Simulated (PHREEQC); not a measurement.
A solution holds 0.0056 mol NaAsO2, 0.115 mol H3PO4 and 0.0022 mol NaCl per kg of water, at 10 °C. Closed to the air; pH follows from the charge balance.

All values are PHREEQC results (ion-association model, wateq4f.dat), not measurements.

```json
{
 "pH": "1.62",
 "ionic_strength": "0.0354 mol/kgw",
 "total_alkalinity": "-109 meq/kg"
}
```

```json
[
 {"species": "H3PO4", "molality": "0.0818", "activity": "0.0825", "log γ": "0.004"},
 {"species": "H2PO4-", "molality": "0.0332", "activity": "0.0282", "log γ": "-0.070"},
 {"species": "H+", "molality": "0.0275", "activity": "0.0239", "log γ": "-0.060"},
 {"species": "Na+", "molality": "0.00780", "activity": "0.00660", "log γ": "-0.073"},
 {"species": "H3AsO3", "molality": "0.00552", "activity": "0.00557", "log γ": "0.004"},
 {"species": "Cl-", "molality": "0.00220", "activity": "0.00184", "log γ": "-0.077"},
 {"species": "H4AsO3+", "molality": "7.83e-5", "activity": "6.61e-5", "log γ": "-0.074"},
 {"species": "HPO4-2", "molality": "1.30e-7", "activity": "6.70e-8", "log γ": "-0.287"},
 {"species": "NaHPO4-", "molality": "1.01e-9", "activity": "8.62e-10", "log γ": "-0.070"}
]
```

No solid was allowed to form. H3PO4, which wateq4f.dat lacks, is added to it with the constant of phreeqc.dat. At this temperature some constants are extrapolated from 25 °C, and those without enthalpy data are left unchanged.
